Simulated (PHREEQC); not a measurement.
Predominance of Fe at 25 °C: total Fe 4e-05 mol/kgw, P 0.017, in an inert sodium salt; pH is set by adding NaOH or an inert acid, and the ionic strength runs from 0.15 to 0.37 mol/kgw over the map. No CO2 enters from the air. The second axis is pe, inside the stability field of water, with full redox equilibrium. Solids allowed: Hematite, Vivianite, Strengite, Magnetite. Others were left out.  Each point names the form that holds most of the Fe.

Model: ion-association model, wateq4f.dat, run in PHREEQC.

Question: Which form predominates at each of these points? (1) pH 5, pe -2 (Eh -0.12 V); (2) pH 4, pe -1 (Eh -0.06 V); (3) pH 4, pe 9 (Eh 0.53 V); (4) pH 12, pe -10 (Eh -0.59 V); (5) pH 10, pe -3 (Eh -0.18 V); (6) pH 11, pe -9 (Eh -0.53 V).

Answer: (1) FeH2PO4+; (2) FeH2PO4+; (3) Hematite (solid); (4) Magnetite (solid); (5) Hematite (solid); (6) Magnetite (solid).

Phases and species missing from the database can't appear, and slow reactions may keep a real system off this map. H3PO4, which wateq4f.dat lacks, is added to it with the constant of phreeqc.dat. Solid Fe(OH)2 and iron metal are not in the database.
